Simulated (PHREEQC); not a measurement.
Make-up at 70 °C: 0.0013 mol NaH2PO4, 0.06 mol K2HPO4, 0.08 mol KCl and 0.013 mol TMAH per kg of water. Closed to the air; pH follows from the charge balance.

Model: ion-association model, phreeqc.dat, run in PHREEQC.

This is a speciation only: nothing precipitates in the calculation.

Q: Order these P species by the share of P that they hold, largest first: HPO4-2, KHPO4-, PO4-3.

A: HPO4-2 (81 %), PO4-3 (12 %), KHPO4- (6.9 %)

The pH is 10.25 and the ionic strength 0.282 mol/kgw. Species that the database lacks are ignored. (CH3)4N+ isn't in the database: it is added as a free cation with an ion size of 4 Å. At this temperature some constants are extrapolated from 25 °C, and those without enthalpy data are left unchanged.
